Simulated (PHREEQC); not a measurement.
# Metal-bearing waste water: an equilibrium model

A solution holds 0.18 mol FeSO4, 0.00032 mol MgSO4, 0.002 mol NaH2PO4 and 0.0042 mol Na2SO4 per kg of water, at 25 °C. Closed to the air; pH follows from the charge balance.

Computed with PHREEQC (ion-association model, phreeqc.dat).

Give the saturation index SI = log(IAP/K) of Melanterite (FeSO4:7H2O), Vivianite (Fe3(PO4)2:8H2O), before anything precipitates. Which could form?

Melanterite -1.08; Vivianite +3.91. Supersaturated: Vivianite. (pH 4.96.)
